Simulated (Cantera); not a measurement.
Source: NASA polynomial tables (part measured, part estimated), evaluated in Cantera. Values are per mole of reaction as written; species without (g) are pure solids or liquids, kept so even where they would boil at 1 bar.

**Question.** Between 300 and 1773 K, where is each reaction favourable under standard conditions?
- 4 H(g) + NO(g) + CrO₃(g) ⇌ 4 OH(g) + CrN

**Answer.** 
- 4 H(g) + NO(g) + CrO₃(g) ⇌ 4 OH(g) + CrN: ΔG° is -581 kJ at 300 K and -317 kJ at 1773 K; it stays negative (K > 1). ΔH° is -652 kJ and ΔS° -189 J/K at 1773 K.
